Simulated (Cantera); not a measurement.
A perfectly stirred reactor is fed with C2H6 : O2 : N2 = 1 : 3.76 : 14.2 (molar parts), equivalence ratio 0.93, at 0.650 bar; it is adiabatic with a 750 K inlet, and is followed from long to short residence time, starting on the burning branch (τ in s: 0.13, 0.041, 0.014, 0.0044, 0.0014, 0.00047, 0.00015, 5e-05, 1.6e-05).

Cantera simulation using GRI-Mech 3.0 (53 species, 325 reactions); the numbers are that mechanism's predictions, not measurements.

Task: Predict: blow-out, bracketed by the residence times tried; x(C2H6) at τ = 0.130 s; x(O2) at τ = 0.130 s; x(CH2O) at τ = 0.130 s; x(NO2) at τ = 0.130 s; x(CH3) at τ = 0.130 s; x(C2H6) at τ = 1.40 ms; x(O2) at τ = 1.40 ms; x(CH2O) at τ = 1.40 ms; x(NO2) at τ = 1.40 ms; x(CH3) at τ = 1.40 ms.

Result: 
```
Property                                                                      Result
------------------------------------------------  ----------------------------------
blow-out, bracketed by the residence times tried  burning at 50.0 µs, out at 16.0 µs
x(C2H6) at τ = 0.130 s                                                       9.59e-8
x(O2) at τ = 0.130 s                                                          0.0198
x(CH2O) at τ = 0.130 s                                                       2.12e-7
x(NO2) at τ = 0.130 s                                                        1.01e-6
x(CH3) at τ = 0.130 s                                                        5.56e-7
x(C2H6) at τ = 1.40 ms                                                       7.92e-6
x(O2) at τ = 1.40 ms                                                          0.0298
x(CH2O) at τ = 1.40 ms                                                       8.04e-6
x(NO2) at τ = 1.40 ms                                                        3.15e-8
x(CH3) at τ = 1.40 ms                                                        1.86e-5
```
